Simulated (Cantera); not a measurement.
## Reactions in the system Cl-H-Pb

Source: NASA polynomial tables (part measured, part estimated), evaluated in Cantera. Values are per mole of reaction as written; species without (g) are pure solids or liquids, kept so even where they would boil at 1 bar.

PbCl₂ + H₂(g) = Pb + 2 HCl(g)

```tsv
T (K)	ΔH° (kJ)	ΔS° (J/K)	ΔG° (kJ)	log10 K	condensed phases
300	174.8	171.8	123.2	-21.45	PbCl₂(s), Pb(s)
648	171.1	161.4	66.5	-5.36	PbCl₂(s), Pb(l)
698	169.8	159.4	58.5	-4.38	PbCl₂(s), Pb(l)
748	168.4	157.4	50.6	-3.53	PbCl₂(s), Pb(l)
798	144.5	126.6	43.5	-2.84	PbCl₂(l), Pb(l)
848	142.0	123.6	37.2	-2.29	PbCl₂(l), Pb(l)
898	139.5	120.7	31.1	-1.81	PbCl₂(l), Pb(l)
948	137.0	118.0	25.1	-1.38	PbCl₂(l), Pb(l)
998	134.6	115.5	19.3	-1.01	PbCl₂(l), Pb(l)
1048	132.1	113.1	13.6	-0.68	PbCl₂(l), Pb(l)
1098	129.7	110.8	8.0	-0.38	PbCl₂(l), Pb(l)
1148	127.3	108.7	2.5	-0.11	PbCl₂(l), Pb(l)
```
